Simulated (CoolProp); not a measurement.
A single-stage vapour-compression cycle with the fluid: evaporating at 251.15 K (dew point), condensing at 304.15 K (bubble point), superheat 8 K, subcooling 2 K, compressor efficiency 0.8, no pressure losses. The same conditions are run with several fluids, on thermodynamics alone (safety and materials aside).

Model: reference Helmholtz-energy equation of state of each fluid (R236FA: Pan 2012; sulfur hexafluoride: Guder 2009; R1234yf: Lemmon 2022; R410A: Lemmon 2003; chloromethane (R40): Thol 2014; R125: Lemmon 2005), in CoolProp. Blends and air are pseudo-pure fits.

```csv
fluid,cooling COP,pressure ratio,discharge temperature (K),refrigerating effect (kJ/kg),volumetric capacity (kJ/m³)
R236FA,2.95,8.35,313.4,114,326
sulfur hexafluoride,2.16,4.20,316.4,48.5,2440
R1234yf,2.86,5.79,316.9,116,902
R410A,2.83,5.24,349.5,174,2380
chloromethane (R40),3.10,6.21,397.6,351,939
R125,2.63,5.14,320.1,89.8,1710
```
